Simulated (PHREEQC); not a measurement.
Dissolve 0.017 mol/kgw NaAsO2 at 20 °C. Closed to the air; pH follows from the charge balance.

The numbers come from PHREEQC with the ion-association model, wateq4f.dat.

```yaml
pH: 10.75
ionic_strength: 0.0170 mol/kgw
total_alkalinity: 17.0 meq/kg
```

| species | molality | activity | log γ |
|---|---|---|---|
| Na+ | 0.0170 | 0.0150 | -0.055 |
| H2AsO3- | 0.0166 | 0.0146 | -0.056 |
| H3AsO3 | 0.000439 | 0.000441 | 0.002 |
| OH- | 0.000437 | 0.000383 | -0.057 |
| HAsO3-2 | 2.20e-6 | 1.32e-6 | -0.223 |

Precipitation was switched off in this run.
